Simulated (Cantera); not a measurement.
A closed system holds: 1 mol CHF₃, 4 mol H₂, equilibrated at 0.110 bar.

These are equilibrium values from Cantera (NASA tables, ideal gas, pure condensed phases), not measurements of a reactor. Candidate condensed phases: C, C₆H₆, C₇H₈, C₈H₁₈; 95 gas species. Rates play no part. All values below are at 1150 K.

Base state: HF 0.500, H₂ 0.499, CH₄ 0.000641 (mole fractions); condensed: C(graphite).

### Question
What changes in the equilibrium state with this change: CHF₃ replaced by c-C₄F₈?

### Answer
| species | before | after |
|---|---|---|
| HF | 0.500 | 1.000 |
| H₂ | 0.499 | 2.33e-6 |
| CH₄ | 0.000641 | <1e-9 |
| C(graphite), mol | 0.996 | 4.00 |
The feed counts by its element totals alone.
